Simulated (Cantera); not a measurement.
Mixture: C2H4 : O2 : N2 = 1 : 2 : 7.52 (molar parts), equivalence ratio 1.5, at 5.00 bar, adiabatic and at constant volume. Ignition delay is the time to a rise of 400 K.

Model: GRI-Mech 3.0 (53 species, 325 reactions), integrated in Cantera. GRI-Mech 3.0 was tuned for natural gas; its chemistry of ethylene as a main component is partial and can be far from experiment.

Q: What does this change do: O2 2 to 2.6 parts?

A: 
| quantity | before | after |
|---|---|---|
| delay at 1300 K | 77.7 µs | 70.0 µs |
| delay at 1400 K | 16.4 µs | 15.3 µs |
| delay at 1500 K | 7.33 µs | 6.92 µs |
| delay at 1600 K | 4.37 µs | 4.12 µs |
| delay at 1700 K | 2.98 µs | 2.79 µs |
| delay at 1800 K | 2.19 µs | 2.03 µs |
| delay at 1900 K | 1.68 µs | 1.54 µs |
| apparent activation energy between 1700 and 1900 K | 77 kJ/mol | 79 kJ/mol |

Q: What does this change do: pressure from 5.00 bar to 10.0 bar?

A: 
| quantity | before | after |
|---|---|---|
| delay at 1300 K | 77.7 µs | 92.6 µs |
| delay at 1400 K | 16.4 µs | 14.7 µs |
| delay at 1500 K | 7.33 µs | 4.88 µs |
| delay at 1600 K | 4.37 µs | 2.58 µs |
| delay at 1700 K | 2.98 µs | 1.66 µs |
| delay at 1800 K | 2.19 µs | 1.18 µs |
| delay at 1900 K | 1.68 µs | 0.889 µs |
| apparent activation energy between 1700 and 1900 K | 77 kJ/mol | 84 kJ/mol |
